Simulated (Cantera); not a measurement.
A Cantera script and its output.

```python
import numpy as np
import cantera as ct

gas = ct.Solution("gri30.yaml")
gas.TPX = 1648, 2500000, {'CH3OH': 1, 'O2': 1.58, 'N2': 5.94}
reactor = ct.IdealGasConstPressureReactor(gas, energy="on", clone=False)
net = ct.ReactorNet([reactor])
net.rtol, net.atol = 1e-08, 1e-16
show = ['CH3OH', 'O2', 'CH2O', 'NO2', 'H2O2', 'CH3', 'C2H2']
times = np.geomspace(2e-06, 0.7, 12)

steps = ct.SolutionArray(gas, extra=["t"])
rows = []
print(f"{'t/s':>10s}{'T/K':>9s}{'P/Pa':>11s}" + "".join(f"{s:>11s}" for s in show))
for t in times:
    while net.time < t:
        t_next = net.step()
        steps.append(gas.state, t=t_next)
    rows.append([np.interp(t, steps.t, y) for y in (steps.T, steps.P, *steps(*show).X.T)])
    print(f"{t:10.3e}{rows[-1][0]:9.1f}{rows[-1][1]:11.4g}" + "".join(f"{x:11.3e}" for x in rows[-1][2:]))
rate = np.gradient(steps.T, steps.t)
print("integrator steps:", len(steps.t))
if steps.T.max() > steps.T[0] + 200:
    print(f"time of steepest temperature rise: {steps.t[rate.argmax()]:.4e} s")
gas.TPX = 1648, 2500000, {'CH3OH': 1, 'O2': 1.58, 'N2': 5.94}
gas.equilibrate("HP")
print(f"equilibrium (HP): T = {gas.T:.1f} K  " + "  ".join(f"{s} {gas[s].X[0]:.3e}" for s in show))
```

Result:

```
       t/s      T/K       P/Pa      CH3OH         O2       CH2O        NO2       H2O2        CH3       C2H2
 2.000e-06   1656.5    2.5e+06  1.107e-01  1.815e-01  5.344e-03  2.355e-12  2.749e-04  1.629e-05  1.523e-09
 6.383e-06   2957.1    2.5e+06  2.246e-14  2.632e-02  4.161e-09  3.340e-07  2.517e-06  3.991e-13  1.154e-16
 2.037e-05   2993.0    2.5e+06  1.881e-14  2.326e-02  3.627e-09  2.696e-06  2.520e-06  3.728e-13  1.097e-16
 6.502e-05   2983.6    2.5e+06  1.984e-14  2.113e-02  3.724e-09  7.580e-06  2.371e-06  3.905e-13  1.160e-16
 2.075e-04   2976.1    2.5e+06  2.076e-14  1.950e-02  3.810e-09  1.107e-05  2.254e-06  4.056e-13  1.213e-16
 6.623e-04   2975.6    2.5e+06  2.082e-14  1.939e-02  3.817e-09  1.130e-05  2.246e-06  4.067e-13  1.217e-16
 2.114e-03   2975.6    2.5e+06  2.082e-14  1.939e-02  3.817e-09  1.130e-05  2.246e-06  4.067e-13  1.217e-16
 6.746e-03   2975.6    2.5e+06  2.082e-14  1.939e-02  3.817e-09  1.130e-05  2.246e-06  4.067e-13  1.217e-16
 2.153e-02   2975.6    2.5e+06  2.082e-14  1.939e-02  3.817e-09  1.130e-05  2.246e-06  4.067e-13  1.217e-16
 6.872e-02   2975.6    2.5e+06  2.082e-14  1.939e-02  3.817e-09  1.130e-05  2.246e-06  4.067e-13  1.217e-16
 2.193e-01   2975.6    2.5e+06  2.082e-14  1.939e-02  3.817e-09  1.130e-05  2.246e-06  4.067e-13  1.217e-16
 7.000e-01   2975.6    2.5e+06  2.082e-14  1.939e-02  3.817e-09  1.130e-05  2.246e-06  4.067e-13  1.217e-16
integrator steps: 1742
time of steepest temperature rise: 4.6811e-06 s
equilibrium (HP): T = 2975.6 K  CH3OH 2.175e-14  O2 1.939e-02  CH2O 3.817e-09  NO2 1.130e-05  H2O2 2.246e-06  CH3 5.094e-13  C2H2 1.303e-16
```

Model: GRI-Mech 3.0 (53 species, 325 reactions), integrated in Cantera. GRI-Mech 3.0 was tuned for natural gas; its chemistry of methanol as a main component is partial and can be far from experiment. The pressure lies above the range GRI-Mech 3.0 was tuned for (to about 10 atm).
